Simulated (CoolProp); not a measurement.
A single-stage vapour-compression cycle with the fluid: evaporating at 326.15 K (dew point), condensing at 372.15 K (bubble point), superheat 8 K, subcooling 8 K, compressor efficiency 0.9, no pressure losses. The same conditions are run with several fluids, on thermodynamics alone (safety and materials aside).

Model: reference Helmholtz-energy equation of state of each fluid (n-heptane: Span 2003; R114: Platzer 1990; the fluoroketone C6F12O (FK-5-1-12): McLinden 2015; n-perfluoropentane: Gao 2022; R245fa: Akasaka 2015; acetone: Lemmon 2006), in CoolProp. The equations of Platzer and Polt are older, rougher fits.

Task: Rank n-heptane, R114, the fluoroketone C6F12O (FK-5-1-12), n-perfluoropentane, R245fa, acetone by cooling COP, highest first.

Result: acetone (5.81), n-heptane (5.57), R245fa (5.21), R114 (5.00), the fluoroketone C6F12O (FK-5-1-12) (4.60), n-perfluoropentane (4.41)

```csv
fluid,pressure ratio,discharge temperature (K),refrigerating effect (kJ/kg),volumetric capacity (kJ/m³)
n-heptane,4.84,372.2,269,211
R114,2.87,372.1,81.0,2720
the fluoroketone C6F12O (FK-5-1-12),3.76,372.1,50.3,709
n-perfluoropentane,3.36,372.1,46.5,1190
R245fa,3.28,373.5,127,2540
acetone,3.98,391.6,430,856
```

The compression ends wet for: n-heptane; R114; the fluoroketone C6F12O (FK-5-1-12); n-perfluoropentane.
